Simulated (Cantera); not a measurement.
An isothermal, constant-pressure homogeneous reactor starts with 35.3 % CH4, 64.7 % H2O, at 1923 K and 14.0 bar.

Model: GRI-Mech 3.0 (53 species, 325 reactions), integrated in Cantera. The pressure lies above the range GRI-Mech 3.0 was tuned for (to about 10 atm).

One state of this run: x CH4 = 0.000725; x H2O = 0.162; x O2 = 1.18e-10; x CH2O = 7.26e-7; x H2 = 0.631; x CH3 = 4.59e-6; x H2O2 = 9.33e-12. x: mole fraction; the columns are a selection and need not sum to one.

### Question
Which value of t (s) does it belong to?
(A) 0.000511
(B) 0.141
(C) 0.0554
(D) 0.0217

### Answer
B, 0.141
